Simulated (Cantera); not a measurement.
Input (Python, Cantera) and output of one run.

```python
import numpy as np
import cantera as ct

gas_names = """
    H2 N H2O NH3 CrO3 O3
""".split()
cond_names = """
    Cr2O3(s) Cr2O3(L) CrN(s) Cr2N(s)
""".split()


# ... load() reads the species with a 1 bar reference pressure and builds the phases ...
species = {s.name: s for s in load("nasa_gas.yaml", gas_names) + load("nasa_condensed.yaml", cond_names)}
# Each term lists the table entries of one substance; the one whose range holds T is used.
reactions = {
    '3 H2(g) + 2 N(g) + Cr2O3 = 2 CrN + 3 H2O(g)':
        [(-3, ['H2']), (-2, ['N']), (-1, ['Cr2O3(s)', 'Cr2O3(L)']), (2, ['CrN(s)']), (3, ['H2O'])],
    '2 NH3(g) + 4 CrO3(g) = 3 H2(g) + 2 Cr2N + 4 O3(g)':
        [(-2, ['NH3']), (-4, ['CrO3']), (3, ['H2']), (2, ['Cr2N(s)']), (4, ['O3'])],
}


def pick(names, T):
    return next(species[n] for n in names if species[n].thermo.min_temp <= T <= species[n].thermo.max_temp)


results = []
for label, terms in reactions.items():
    print(label)
    print("     T/K   dH/kJ  dS/(J/K)   dG/kJ   log10 K")
    for T in [725, 825, 925, 1025, 1125, 1225, 1325, 1425, 1525, 1625]:
        used = [(nu, pick(names, T)) for nu, names in terms]
        dH = sum(nu * s.thermo.h(T) for nu, s in used) / 1e6
        dS = sum(nu * s.thermo.s(T) for nu, s in used) / 1e3
        dG = dH - T * dS / 1e3
        logK = -dG * 1e6 / (ct.gas_constant * T * np.log(10))
        results.append((label, T, dH, dS, dG, logK, [s.name for _, s in used]))
        print(f"{T:8g} {dH:8.1f} {dS:8.1f} {dG:8.1f} {logK:8.2f}")
```

Output:

```
3 H2(g) + 2 N(g) + Cr2O3 = 2 CrN + 3 H2O(g)
     T/K   dH/kJ  dS/(J/K)   dG/kJ   log10 K
     725   -787.8   -174.5   -661.3    47.65
     825   -791.4   -179.2   -643.6    40.75
     925   -794.8   -182.9   -625.5    35.32
    1025   -797.7   -186.0   -607.1    30.94
    1125   -800.4   -188.5   -588.3    27.32
    1225   -802.9   -190.6   -569.4    24.28
    1325   -805.0   -192.3   -550.2    21.69
    1425   -807.0   -193.7   -530.9    19.46
    1525   -808.7   -194.9   -511.5    17.52
    1625   -810.1   -195.8   -492.0    15.81
2 NH3(g) + 4 CrO3(g) = 3 H2(g) + 2 Cr2N + 4 O3(g)
     T/K   dH/kJ  dS/(J/K)   dG/kJ   log10 K
     725   1610.2     92.6   1543.1  -111.17
     825   1616.7    101.1   1533.4   -97.08
     925   1623.3    108.6   1522.9   -86.00
    1025   1630.0    115.5   1511.7   -77.03
    1125   1636.7    121.7   1499.8   -69.64
    1225   1643.5    127.4   1487.4   -63.42
    1325   1650.5    132.9   1474.3   -58.12
    1425   1658.1    138.5   1460.8   -53.55
    1525   1666.3    144.1   1446.7   -49.55
    1625   1675.5    149.9   1432.0   -46.03
```

Cantera with NASA thermochemical tables; ideal gases at 1 bar, condensed phases pure. Condensed species are held in their standard states even where they would react or evaporate.
